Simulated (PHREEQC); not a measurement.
Part of a PHREEQC output (ion-association model, phreeqc.dat) (species under 1e-09 mol/kgw left out):

```
Initial solution 1.

-----------------------------Solution composition------------------------------

	Elements           Molality       Moles

	F                 1.300e-04   1.300e-04
	Na                2.030e-03   2.030e-03
	P                 1.900e-03   1.900e-03

----------------------------Description of solution----------------------------

                                       pH  =   5.020      Charge balance
                                       pe  =   4.000
    Specific Conductance (µS/cm,  25°C)  = 167
                        Density (g/cm³)  =   0.99722
                               Volume (L)  =   1.00303
                        Activity of water  =   1.000
                 Ionic strength (mol/kgw)  =   2.054e-03
                       Mass of water (kg)  =   1.000e+00
                 Total alkalinity (eq/kg)  =  -2.024e-19
                       Temperature (°C)  =  25.00
                  Electrical balance (eq)  =   3.788e-18
 Percent error, 100*(Cat-|An|)/(Cat+|An|)  =   0.00
                               Iterations  =   9
                                  Total H  = 1.110162e+02
                                  Total O  = 5.551382e+01

----------------------------Distribution of species----------------------------

                                               Log       Log       Log    mole V
   Species          Molality    Activity  Molality  Activity     Gamma  cm³/mol

   H+              1.000e-05   9.544e-06    -5.000    -5.020    -0.020      0.00
   OH-             1.115e-09   1.060e-09    -8.953    -8.975    -0.022     -4.09
   H2O             5.551e+01   9.999e-01     1.744    -0.000     0.000     18.07
F             1.300e-04
   F-              1.281e-04   1.218e-04    -3.892    -3.914    -0.022     -1.30
   HF              1.743e-06   1.743e-06    -5.759    -5.759     0.000     12.50
   NaF             1.353e-07   1.354e-07    -6.869    -6.869     0.000      7.26
Na            2.030e-03
   Na+             2.030e-03   1.931e-03    -2.693    -2.714    -0.022     -1.46
   NaF             1.353e-07   1.354e-07    -6.869    -6.869     0.000      7.26
   NaHPO4-         4.613e-08   4.391e-08    -7.336    -7.357    -0.021     33.58
P             1.900e-03
   H2PO4-          1.883e-03   1.793e-03    -2.725    -2.746    -0.021     33.22
   HPO4-2          1.422e-05   1.166e-05    -4.847    -4.933    -0.086      6.76
   H3PO4           2.518e-06   2.519e-06    -5.599    -5.599     0.000     47.41
   NaHPO4-         4.613e-08   4.391e-08    -7.336    -7.357    -0.021     33.58

------------------------------Saturation indices-------------------------------

  Phase               SI** log IAP   log K(298 K,   1 atm)

  H2(g)           -18.09    -21.19   -3.10  H2
  H2O(g)           -1.50     -0.00    1.50  H2O
  O2(g)           -47.11    -50.00   -2.89  O2

**For a gas, SI = log10(fugacity). Fugacity = pressure * phi / 1 atm.
  For ideal gases, phi = 1.
```

What share of the F does its main species hold, and what mean charge does dissolved F carry?

F- holds 99 % of the F; over all its species the charge per F is -0.99.

This is a speciation only: nothing precipitates in the calculation. Species that the database lacks are ignored. Rows of some solids may be left out of the saturation table. The pe isn't typed and stays at its default of 4, so the indices of metals, sulfur and redox gases mean little.
